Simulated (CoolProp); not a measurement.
The fluid at 377.99 K and 0.687 MPa flows at 0.12 m/s in a round tube of 20 mm bore and 45 µm roughness, fully developed (64/Re and Nu = 3.66 if laminar; Colebrook and Gnielinski if turbulent). The same conditions are run with several fluids, on thermodynamics alone (safety and materials aside).

Model: reference Helmholtz-energy equation of state of each fluid (C2F6 (R116): Lemmon 2006; R142b: Lemmon 2006; R1234yf: Lemmon 2022), in CoolProp.

```
fluid        Reynolds number  Darcy friction factor  pressure drop (Pa/m)  heat-transfer coefficient (W/(m² K))  mass flow (kg/h)
-----------  ---------------  ---------------------  --------------------  ------------------------------------  ----------------
C2F6 (R116)             4140                 0.0417                 0.468                                  15.7              4.22
R142b                   4330                 0.0413                 0.356                                  13.6              3.25
R1234yf                 4080                 0.0419                 0.404                                  15.5              3.63
```

Transport values come from each fluid's own correlations; those of C2F6 (R116), R142b, R1234yf are estimates that may be off by 10 % or more.
